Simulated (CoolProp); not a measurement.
The fluid at 497.34 K and 2.05 MPa flows at 22 m/s in a round tube of 2 mm bore and 15 µm roughness, fully developed (64/Re and Nu = 3.66 if laminar; Colebrook and Gnielinski if turbulent). The same conditions are run with several fluids, on thermodynamics alone (safety and materials aside).

Computed with CoolProp (reference Helmholtz-energy equation of state of each fluid (n-octane: Beckmüller 2019; n-dodecane: Lemmon 2004; m-xylene: Zhou 2012; n-decane: Lemmon 2006; o-xylene: Zhou 2012)).

Q: Rank n-octane, n-dodecane, m-xylene, n-decane, o-xylene by Reynolds number, highest first.

A: m-xylene (230000), n-octane (227000), o-xylene (197000), n-decane (166000), n-dodecane (136000)

```csv
fluid,Darcy friction factor,pressure drop (Pa/m),heat-transfer coefficient (W/(m² K)),mass flow (kg/h)
n-octane,0.0348,2130000,66000,126
n-dodecane,0.0350,2510000,57400,147
m-xylene,0.0348,2800000,72100,166
n-decane,0.0349,2370000,60700,140
o-xylene,0.0348,2900000,67000,171
```

Transport values come from each fluid's own correlations.
